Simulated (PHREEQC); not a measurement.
Make-up at 25 °C: 0.016 mol/kgw Cs2SO4 and 0.0058 mol/kgw KOH. Closed to the air; pH follows from the charge balance.

The numbers come from PHREEQC with the ion-association model, wateq4f.dat.

```json
[
 {"quantity": "pH", "before": "11.67", "after": "11.07"},
 {"quantity": "K+ (mol/kgw)", "before": "0.00553", "after": "0.00544"},
 {"quantity": "KSO4- (mol/kgw)", "before": "0.000271", "after": "0.000359"}
]
```

Question: What was changed between the two runs?
A) temperature from 25 to 90 °C
B) temperature from 25 to 45 °C
C) diluted 2-fold with water
D) 0.02 mol/kgw H3AsO3 added
E) KOH from 0.0058 to 0.00522 mol/kgw

Answer: B, temperature from 25 to 45 °C

No solid was allowed to form. Away from 25 °C the constants follow the database's enthalpies or fits; those with neither stay at their 25 °C values.
